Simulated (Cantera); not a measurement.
Charge: 1 mol CHF₃, 0.44 mol F₂, 0.95 mol H₂, at 2452 °C and 0.340 bar.

Cantera equilibrium calculation (NASA polynomials, part measured and part estimated; ideal gas, pure solids and liquids). Candidate condensed phases: C, C₆H₆, C₇H₈, C₈H₁₈; 95 gas species. Gases not in the tables: C₂F₆ and larger saturated fluorocarbons. The numbers say what is thermodynamically allowed, not how fast it happens.

**Question.** What is the equilibrium state?

**Answer.** 
```
Item                Value
--------------  ---------
x(HF)               0.815
x(F)               0.0939
x(CF₂)             0.0800
x(CF)             0.00576
x(CF₄)            0.00285
x(CF₃)            0.00167
x(H)             0.000356
x(C₃)             3.59e-5
x(C₂F₂)           1.90e-5
n(C(graphite))  0.678 mol
gas amount      3.555 mol
```
